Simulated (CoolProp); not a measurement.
The fluid at 293.15 K and 0.0691 MPa is compressed adiabatically to 0.46 MPa with isentropic efficiency 1. The same conditions are run with several fluids, on thermodynamics alone (safety and materials aside).

The numbers come from the reference Helmholtz-energy equation of state of each fluid (R11: Jacobsen 1992; R404A: Lemmon 2003; propane: Lemmon 2009; R1234ze(E): Thol 2016; R410A: Lemmon 2003) in CoolProp. Blends and air are pseudo-pure fits.

```json
[
 {"fluid": "R11", "work (kJ/kg)": "35.4", "final temperature (K)": "360.7", "final density (kg/m³)": "23.2"},
 {"fluid": "R404A", "work (kJ/kg)": "50.8", "final temperature (K)": "352.9", "final density (kg/m³)": "16.0"},
 {"fluid": "propane", "work (kJ/kg)": "114", "final temperature (K)": "360.5", "final density (kg/m³)": "7.06"},
 {"fluid": "R1234ze(E)", "work (kJ/kg)": "42.4", "final temperature (K)": "345.0", "final density (kg/m³)": "19.6"},
 {"fluid": "R410A", "work (kJ/kg)": "71.6", "final temperature (K)": "379.2", "final density (kg/m³)": "10.9"}
]
```
